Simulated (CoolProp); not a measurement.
A single-stage vapour-compression cycle with the fluid: evaporating at 226.15 K (dew point), condensing at 268.15 K (bubble point), superheat 0 K, subcooling 5 K, compressor efficiency 0.9, no pressure losses. The same conditions are run with several fluids, on thermodynamics alone (safety and materials aside).

Values from CoolProp's reference Helmholtz-energy equation of state of each fluid (R13: Platzer 1990; R410A: Lemmon 2003; R134a: Tillner-Roth 1994; R125: Lemmon 2005; CHF3 (R23): Penoncello 2003; R115: Lemmon 2016). The equations of Platzer and Polt are older, rougher fits. Blends and air are pseudo-pure fits.

Problem. Rank R13, R410A, R134a, R125, CHF3 (R23), R115 by cooling COP, highest first.

Solution. R134a (4.27), R410A (4.17), R125 (4.09), R115 (4.06), CHF3 (R23) (3.81), R13 (3.78)

| fluid | pressure ratio | discharge temperature (K) | refrigerating effect (kJ/kg) | volumetric capacity (kJ/m³) |
|---|---|---|---|---|
| R13 | 3.70 | 284.5 | 91.7 | 2710 |
| R410A | 5.41 | 302.4 | 217 | 1110 |
| R134a | 6.96 | 287.4 | 183 | 354 |
| R125 | 5.34 | 276.1 | 120 | 860 |
| CHF3 (R23) | 4.02 | 300.5 | 153 | 3520 |
| R115 | 5.32 | 268.2 | 92.8 | 556 |

The compression ends wet for: R115.
